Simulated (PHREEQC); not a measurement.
Synthetic water in mmol/kgw, 20 °C, pH 3.96, pe 13:

```csv
constituent,mmol/kgw
Na,0.385
K,1.88
Ca,1.62
Mg,1.96
Cl,3.42
S(6),3.09
Ba,0.0124
Li,0.00117
Cu(2),0.00158
Al,0.00874
Si,0.00256
```

Valence states are taken as typed.

The numbers come from PHREEQC with the ion-association model, phreeqc.dat.

| quantity | before | after |
|---|---|---|
| ionic strength (mol/kgw) | 0.0139 | 0.0263 |
| SO4-2 (mol/kgw) | 0.00248 | 0.00456 |
| Mg+2 (mol/kgw) | 0.00163 | 0.00304 |
| Ca+2 (mol/kgw) | 0.00139 | 0.00262 |
| MgSO4 (mol/kgw) | 0.000333 | 0.000879 |
| CaSO4 (mol/kgw) | 0.000234 | 0.000621 |
| SI of Gypsum (CaSO4:2H2O) | -1.28 | -0.86 |
| SI of Quartz (SiO2) | -1.53 | -1.23 |

### Question
Name the change that produced these shifts.
A) all concentrations times 2 at the same typed pH
B) Na from 0.385 to 0.77 mmol/kgw
C) temperature from 20 to 85 °C at the same typed pH
D) Mg from 1.96 to 5.88 mmol/kgw

### Answer
A, all concentrations times 2 at the same typed pH

Precipitation was switched off in this run. Some of these states are supersaturated (in Barite, for instance).
